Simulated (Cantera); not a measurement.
What does this Cantera script print?

```python
import numpy as np
import cantera as ct

gas = ct.Solution("gri30.yaml")
gas.TPX = 475, 54000, {'CH4': 1, 'O2': 2.33, 'N2': 6.98}
flame = ct.FreeFlame(gas, width=0.062)
flame.set_refine_criteria(ratio=3, slope=0.08, curve=0.16)
flame.transport_model = "mixture-averaged"
flame.solve(loglevel=0, auto=True)
z, T = flame.grid, flame.T
thick = (T[-1] - T[0]) / np.gradient(T, z).max()
show = ['CH4', 'O2', 'CH3', 'CH2O', 'CO', 'H2O2']
print(f"laminar burning velocity  {flame.velocity[0] * 100:.3f} cm/s")
print(f"burnt temperature         {T[-1]:.1f} K")
print(f"thermal thickness         {thick * 1e3:.4f} mm")
print(f"grid points               {len(z)}")
z0 = z[flame.heat_release_rate.argmax()]
print(f"{'z/mm':>9s}{'T/K':>9s}{'u/(m/s)':>9s}" + "".join(f"{s:>11s}" for s in show))
rows = []
for k in (-3, -2, -1.5, -1, -0.5, -0.25, 0, 0.25, 0.5, 1, 2, 4, 8):
    zz = z0 + k * thick
    rows.append([k * thick, np.interp(zz, z, T), np.interp(zz, z, flame.velocity),
                 *(np.interp(zz, z, flame.X[gas.species_index(s)]) for s in show)])
    print(f"{rows[-1][0] * 1e3:9.3f}{rows[-1][1]:9.1f}{rows[-1][2]:9.3f}" + "".join(f"{x:11.3e}" for x in rows[-1][3:]))
```

Output:

```
laminar burning velocity  123.601 cm/s
burnt temperature         2348.1 K
thermal thickness         0.5114 mm
grid points               157
     z/mm      T/K  u/(m/s)        CH4         O2        CH3       CH2O         CO       H2O2
   -1.534    475.0    1.237  9.694e-02  2.259e-01  1.103e-08  1.962e-08  6.237e-07  3.479e-09
   -1.023    475.6    1.239  9.678e-02  2.256e-01  1.449e-07  4.059e-07  9.595e-06  5.341e-08
   -0.767    479.4    1.252  9.634e-02  2.250e-01  1.023e-06  4.286e-06  7.959e-05  4.298e-07
   -0.511    516.1    1.354  9.365e-02  2.219e-01  1.038e-05  5.320e-05  8.901e-04  3.723e-06
   -0.256    883.3    2.353  7.068e-02  1.930e-01  3.859e-04  5.871e-04  1.258e-02  1.058e-05
   -0.128   1312.8    3.539  4.046e-02  1.506e-01  2.183e-03  1.132e-03  3.142e-02  7.851e-06
    0.000   1721.8    4.688  1.080e-02  9.909e-02  2.350e-03  9.162e-04  5.145e-02  1.464e-06
    0.128   1894.9    5.168  1.040e-03  6.743e-02  3.593e-04  1.887e-04  5.244e-02  3.919e-07
    0.256   1939.0    5.274  5.475e-05  5.550e-02  2.033e-05  1.252e-05  4.372e-02  2.601e-07
    0.511   1984.1    5.364  2.061e-07  4.889e-02  8.276e-08  5.175e-08  3.235e-02  2.287e-07
    1.023   2044.6    5.497  4.324e-11  4.549e-02  1.989e-11  5.627e-11  2.534e-02  1.876e-07
    2.046   2122.5    5.676  4.495e-17  4.297e-02  2.431e-16  3.354e-11  2.185e-02  1.463e-07
    4.091   2207.5    5.869  1.073e-17  4.037e-02  9.084e-17  2.321e-11  1.823e-02  1.173e-07
```

Model: GRI-Mech 3.0 (53 species, 325 reactions), integrated in Cantera. Burning velocities carry a grid error of a few per cent, more on coarse grids.
